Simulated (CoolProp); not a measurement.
A single-stage vapour-compression cycle with R1123: evaporating at 216.15 K (dew point), condensing at 263.15 K (bubble point), superheat 8 K, subcooling 0 K, compressor efficiency 0.65, no pressure losses. Each further row changes one setting.

Model: reference Helmholtz-energy equation of state, Akasaka 2020, in CoolProp.

```tsv
case	cooling COP	pressure ratio	discharge temperature (K)	refrigerating effect (kJ/kg)	volumetric capacity (kJ/m³)
as stated	(withheld)	6.38	318.6	165	945
evaporating temperature 221.15 K	(withheld)	5.02	(withheld)	(withheld)	1200
condensing temperature 258.15 K	2.73	(withheld)	310.1	172	986
subcooling 5 K	2.47	6.38	318.6	172	986
superheat 18 K	2.36	6.38	330.0	172	(withheld)
compressor efficiency 0.55	2.01	6.38	331.9	165	945
```

Problem. Fill in the missing entries.

Solution. 
- as stated, cooling COP: 2.37
- evaporating temperature 221.15 K, cooling COP: 2.78
- evaporating temperature 221.15 K, discharge temperature (K): 311.9
- evaporating temperature 221.15 K, refrigerating effect (kJ/kg): 168
- condensing temperature 258.15 K, pressure ratio: 5.42
- superheat 18 K, volumetric capacity (kJ/m³): 940
